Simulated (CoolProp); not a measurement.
A single-stage vapour-compression cycle with R1234ze(E): evaporating at 298.15 K (dew point), condensing at 342.15 K (bubble point), superheat 10 K, subcooling 0 K, compressor efficiency 0.9, no pressure losses. Each further row changes one setting.

Model: reference Helmholtz-energy equation of state, Thol 2016, in CoolProp.

```
case                              cooling COP  pressure ratio  discharge temperature (K)  refrigerating effect (kJ/kg)  volumetric capacity (kJ/m³)
--------------------------------  -----------  --------------  -------------------------  ----------------------------  ---------------------------
as stated                                4.45            3.16                      351.2                           112                         2790
evaporating temperature 303.15 K         5.26            2.72                      351.3                             ?                         3320
condensing temperature 337.15 K          5.27               ?                      346.3                           119                         2990
subcooling 5 K                           4.77            3.16                      351.2                           120                         2990
superheat 20 K                           4.58            3.16                      360.4                           121                         2890
compressor efficiency 0.8                3.95            3.16                          ?                           112                         2790
```

Q: Complete the blanks.

A: 
- evaporating temperature 303.15 K, refrigerating effect (kJ/kg): 115
- condensing temperature 337.15 K, pressure ratio: 2.81
- compressor efficiency 0.8, discharge temperature (K): 353.8
